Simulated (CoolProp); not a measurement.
The fluid at 421.19 K and 0.00817 MPa flows at 24 m/s in a round tube of 25 mm bore and 0.25 µm roughness, fully developed (64/Re and Nu = 3.66 if laminar; Colebrook and Gnielinski if turbulent). The same conditions are run with several fluids, on thermodynamics alone (safety and materials aside).

Model: reference Helmholtz-energy equation of state of each fluid (n-dodecane: Lemmon 2004; dry air: Lemmon 2000; sulfur hexafluoride: Guder 2009), in CoolProp. Blends and air are pseudo-pure fits.

### Question
Rank n-dodecane, dry air, sulfur hexafluoride by Reynolds number, highest first.

### Answer
n-dodecane (37800), sulfur hexafluoride (9940), dry air (1690)

```tsv
fluid	Darcy friction factor	pressure drop (Pa/m)	heat-transfer coefficient (W/(m² K))	mass flow (kg/h)
n-dodecane	0.0223	103	63.4	17.0
dry air	0.0378	29.4	5.10	2.87
sulfur hexafluoride	0.0309	122	26.8	14.5
```

Transport values come from each fluid's own correlations.
